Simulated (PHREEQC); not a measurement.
Part of a PHREEQC output (ion-association model, phreeqc.dat) (species under 1e-09 mol/kgw left out):

```
Initial solution 1.

-----------------------------Solution composition------------------------------

	Elements           Molality       Moles

	C(4)              3.500e-05   3.500e-05
	Cl                5.200e-05   5.200e-05
	K                 3.500e-05   3.500e-05
	Li                5.200e-05   5.200e-05
	Na                2.800e-04   2.800e-04
	S(6)              1.400e-04   1.400e-04

----------------------------Description of solution----------------------------

                                       pH  =   7.897      Charge balance
                                       pe  =   4.000
    Specific Conductance (µS/cm,  25°C)  = 45
                        Density (g/cm³)  =   0.99706
                               Volume (L)  =   1.00297
                        Activity of water  =   1.000
                 Ionic strength (mol/kgw)  =   5.067e-04
                       Mass of water (kg)  =   1.000e+00
                 Total alkalinity (eq/kg)  =   3.500e-05
                       Total CO2 (mol/kg)  =   3.500e-05
                       Temperature (°C)  =  25.00
                  Electrical balance (eq)  =  -4.391e-18
 Percent error, 100*(Cat-|An|)/(Cat+|An|)  =  -0.00
                               Iterations  =   5
                                  Total H  = 1.110125e+02
                                  Total O  = 5.550688e+01

----------------------------Distribution of species----------------------------

                                               Log       Log       Log    mole V
   Species          Molality    Activity  Molality  Activity     Gamma  cm³/mol

   OH-             8.193e-07   7.985e-07    -6.087    -6.098    -0.011     -4.12
   H+              1.299e-08   1.268e-08    -7.886    -7.897    -0.011      0.00
   H2O             5.551e+01   1.000e+00     1.744    -0.000     0.000     18.07
C(4)          3.500e-05
   HCO3-           3.392e-05   3.307e-05    -4.470    -4.481    -0.011     24.67
   CO2             9.422e-07   9.424e-07    -6.026    -6.026     0.000     34.43
   CO3-2           1.354e-07   1.223e-07    -6.868    -6.912    -0.044     -5.31
   NaHCO3          5.071e-09   5.072e-09    -8.295    -8.295     0.000      1.80
Cl            5.200e-05
   Cl-             5.200e-05   5.068e-05    -4.284    -4.295    -0.011     18.07
K             3.500e-05
   K+              3.497e-05   3.408e-05    -4.456    -4.467    -0.011      9.00
   KSO4-           3.100e-08   3.022e-08    -7.509    -7.520    -0.011     34.10
Li            5.200e-05
   Li+             5.197e-05   5.067e-05    -4.284    -4.295    -0.011     -1.42
   LiSO4-          2.864e-08   2.792e-08    -7.543    -7.554    -0.011     (0)
Na            2.800e-04
   Na+             2.798e-04   2.728e-04    -3.553    -3.564    -0.011     -1.49
   NaSO4-          1.770e-07   1.725e-07    -6.752    -6.763    -0.011     13.66
   NaHCO3          5.071e-09   5.072e-09    -8.295    -8.295     0.000      1.80
S(6)          1.400e-04
   SO4-2           1.398e-04   1.262e-04    -3.855    -3.899    -0.044     14.48
   NaSO4-          1.770e-07   1.725e-07    -6.752    -6.763    -0.011     13.66
   KSO4-           3.100e-08   3.022e-08    -7.509    -7.520    -0.011     34.10
   LiSO4-          2.864e-08   2.792e-08    -7.543    -7.554    -0.011     (0)

------------------------------Saturation indices-------------------------------

  Phase               SI** log IAP   log K(298 K,   1 atm)

  CO2(g)           -4.56     -6.03   -1.47  CO2
  H2(g)           -23.84    -26.94   -3.10  H2
  H2O(g)           -1.50     -0.00    1.50  H2O
  Halite           -9.43     -7.86    1.57  NaCl
  O2(g)           -35.60    -38.49   -2.89  O2
  Sylvite          -9.66     -8.76    0.90  KCl

**For a gas, SI = log10(fugacity). Fugacity = pressure * phi / 1 atm.
  For ideal gases, phi = 1.
```

**Question.** What share of the C does its main species hold, and what mean charge does dissolved C carry?

**Answer.** HCO3- holds 97 % of the C; over all its species the charge per C is -0.98.

This is a speciation only: nothing precipitates in the calculation. Rows of some solids may be left out of the saturation table. The pe isn't typed and stays at its default of 4, so the indices of metals, sulfur and redox gases mean little.
